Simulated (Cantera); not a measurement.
Feed: 1 mol acetone, 2.3 mol CO2, 1.5 mol H2, 0.13 mol O2, equilibrated at 2202 °C and 1330 Pa.

Method: chemical equilibrium by Gibbs-energy minimisation in Cantera with the NASA 1993 tables (ideal gas, pure condensed phases). Candidate condensed phases: C, C6H6, C7H8, C8H18, H2O; 110 gas species. The feed counts by its element totals alone. Rates play no part.

Base state: CO 0.499, H2 0.334, H 0.113, H2O 0.0405, CO2 0.00988, OH 0.00275, O 0.000612, O2 3.05e-5 (mole fractions); condensed: gas only.

Q: What changes in the equilibrium state with this change: temperature from 2202 °C to 2652 °C?

A: 
```json
[
 {"species": "CO", "before": "0.499", "after": "0.415"},
 {"species": "H", "before": "0.113", "after": "0.402"},
 {"species": "H2", "before": "0.334", "after": "0.139"},
 {"species": "O", "before": "0.000612", "after": "0.0178"},
 {"species": "H2O", "before": "0.0405", "after": "0.0110"},
 {"species": "O2", "before": "3.05e-5", "after": "0.000558"},
 {"species": "OH", "before": "0.00275", "after": "0.00993"},
 {"species": "CO2", "before": "0.00988", "after": "0.00451"}
]
```
